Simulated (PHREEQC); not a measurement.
KI is added in steps, without added water, to 1 kg of water holding 0.12 mol HCl, 0.0097 mol LiCl and 0.005 mol MgSO4, at 25 °C. O2 is buffered at 0.21 atm. The system is closed to CO2. The run lets Brucite, Epsomite precipitate or redissolve, and no other solid.

Base run: PHREEQC, ion-association model, wateq4f.dat. Each further column changes one thing. The table gives KSO4- (mol/kgw).

```json
[
 {"KI added (mol)": "0", "base": "0", "LiCl left out": "0", "MgSO4 from 0.005 to 0.0045 mol/kgw": "0", "diluted 10-fold with water": "0", "no solid may form": "0"},
 {"KI added (mol)": "0.039", "base": "8.03e-5", "LiCl left out": "8.11e-5", "MgSO4 from 0.005 to 0.0045 mol/kgw": "7.23e-5", "diluted 10-fold with water": "3.59e-5", "no solid may form": "8.03e-5"},
 {"KI added (mol)": "0.078", "base": "0.000154", "LiCl left out": "0.000155", "MgSO4 from 0.005 to 0.0045 mol/kgw": "0.000139", "diluted 10-fold with water": "6.01e-5", "no solid may form": "0.000154"},
 {"KI added (mol)": "0.117", "base": "0.000222", "LiCl left out": "0.000224", "MgSO4 from 0.005 to 0.0045 mol/kgw": "0.000200", "diluted 10-fold with water": "7.88e-5", "no solid may form": "0.000222"},
 {"KI added (mol)": "0.156", "base": "0.000286", "LiCl left out": "0.000289", "MgSO4 from 0.005 to 0.0045 mol/kgw": "0.000258", "diluted 10-fold with water": "9.41e-5", "no solid may form": "0.000286"},
 {"KI added (mol)": "0.195", "base": "0.000347", "LiCl left out": "0.000349", "MgSO4 from 0.005 to 0.0045 mol/kgw": "0.000312", "diluted 10-fold with water": "0.000107", "no solid may form": "0.000347"},
 {"KI added (mol)": "0.234", "base": "0.000404", "LiCl left out": "0.000406", "MgSO4 from 0.005 to 0.0045 mol/kgw": "0.000364", "diluted 10-fold with water": "0.000118", "no solid may form": "0.000404"},
 {"KI added (mol)": "0.273", "base": "0.000458", "LiCl left out": "0.000461", "MgSO4 from 0.005 to 0.0045 mol/kgw": "0.000412", "diluted 10-fold with water": "0.000128", "no solid may form": "0.000458"},
 {"KI added (mol)": "0.312", "base": "0.000510", "LiCl left out": "0.000512", "MgSO4 from 0.005 to 0.0045 mol/kgw": "0.000459", "diluted 10-fold with water": "0.000137", "no solid may form": "0.000510"},
 {"KI added (mol)": "0.351", "base": "0.000559", "LiCl left out": "0.000562", "MgSO4 from 0.005 to 0.0045 mol/kgw": "0.000503", "diluted 10-fold with water": "0.000145", "no solid may form": "0.000559"},
 {"KI added (mol)": "0.39", "base": "0.000606", "LiCl left out": "0.000609", "MgSO4 from 0.005 to 0.0045 mol/kgw": "0.000546", "diluted 10-fold with water": "0.000153", "no solid may form": "0.000606"}
]
```
